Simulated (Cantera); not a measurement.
Cantera run, input and output.

```python
import numpy as np
import cantera as ct

gas = ct.Solution("gri30.yaml")
gas.TPX = 698, 101325, {'C2H6': 1, 'O2': 1.94, 'N2': 7.31}
inlet = ct.Reservoir(gas, clone=True)
gas.equilibrate("HP")  # start burning
reactor = ct.IdealGasConstPressureReactor(gas, energy="on", clone=False)
exhaust = ct.Reservoir(gas, clone=True)
tau = [0.024, 0.012, 0.0061, 0.0031, 0.0016, 0.0008, 0.00041, 0.00021, 0.0001, 5.3e-05, 2.7e-05, 1.4e-05][0]
for a, b in ((inlet, reactor), (reactor, exhaust)):
    ct.MassFlowController(a, b, mdot=lambda t: reactor.mass / tau)
net = ct.ReactorNet([reactor])
show = ['C2H6', 'O2', 'OH', 'C2H4', 'HCN', 'NO', 'CH4']

rows = []
print(f"{'tau/s':>10s}{'T/K':>9s}" + "".join(f"{s:>11s}" for s in show))
for tau in [0.024, 0.012, 0.0061, 0.0031, 0.0016, 0.0008, 0.00041, 0.00021, 0.0001, 5.3e-05, 2.7e-05, 1.4e-05]:
    net.initial_time = 0.0
    net.advance(30 * tau)
    before = gas.X
    net.advance(40 * tau)
    drift = np.max(np.abs(gas.X - before) / (gas.X + 1e-9))
    rows.append([gas.T, *gas[show].X, drift])
    print(f"{tau:10.3e}{gas.T:9.1f}" + "".join(f"{x:11.3e}" for x in gas[show].X))
```

Output:

```
     tau/s      T/K       C2H6         O2         OH       C2H4        HCN         NO        CH4
 2.400e-02   2044.5  5.549e-06  3.118e-04  1.785e-04  2.081e-05  2.353e-04  1.020e-04  1.409e-03
 1.200e-02   2043.1  1.041e-05  5.337e-04  2.155e-04  3.781e-05  2.988e-04  9.580e-05  1.707e-03
 6.100e-03   2039.7  1.910e-05  8.891e-04  2.621e-04  6.569e-05  3.447e-04  8.508e-05  1.985e-03
 3.100e-03   2033.2  3.514e-05  1.478e-03  3.186e-04  1.131e-04  3.601e-04  7.073e-05  2.281e-03
 1.600e-03   2022.2  6.501e-05  2.460e-03  3.797e-04  1.952e-04  3.352e-04  5.497e-05  2.642e-03
 8.000e-04   2001.7  1.302e-04  4.340e-03  4.403e-04  3.627e-04  2.659e-04  3.832e-05  3.203e-03
 4.100e-04   1962.7  2.859e-04  8.106e-03  4.695e-04  7.392e-04  1.648e-04  2.237e-05  4.182e-03
 2.100e-04   1803.6  1.416e-03  2.507e-02  2.961e-04  3.235e-03  2.210e-05  2.956e-06  8.447e-03
 1.000e-04    698.0  9.756e-02  1.893e-01  1.009e-22  6.018e-17  4.122e-20  1.473e-21  4.288e-17
 5.300e-05    698.0  9.756e-02  1.893e-01  5.474e-23  1.453e-18  7.526e-23  2.689e-24  1.555e-18
 2.700e-05    698.0  9.756e-02  1.893e-01  2.896e-23  3.668e-19  2.272e-24  8.116e-26  4.331e-19
 1.400e-05    698.0  9.756e-02  1.893e-01  1.530e-23  9.275e-20  1.037e-25  3.706e-27  1.241e-19
```

Model: GRI-Mech 3.0 (53 species, 325 reactions), integrated in Cantera.
